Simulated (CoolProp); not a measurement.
50 sccm (0 °C, 1 atm) of nitrogen bubbles through liquid acetone at 296.2 K and leaves saturated at a total pressure of 0.15 MPa (ideal gas phase). Each further row changes one setting.

Computed with CoolProp (reference Helmholtz-energy equation of state, Lemmon 2006). It is a short technical equation, of lower accuracy than the large ones.

```tsv
case	vapour pressure (kPa)	mole fraction of vapour	delivery (mg/min)	delivery (sccm)	change of delivery for a bath 1 K warmer (%)
as stated	28.2	0.188	30.0	11.6	5.5
bath temperature 301.2 K	35.0	0.233	39.4	15.2	5.7
total pressure 0.3 MPa	28.2	0.0941	13.5	5.19	4.9
```
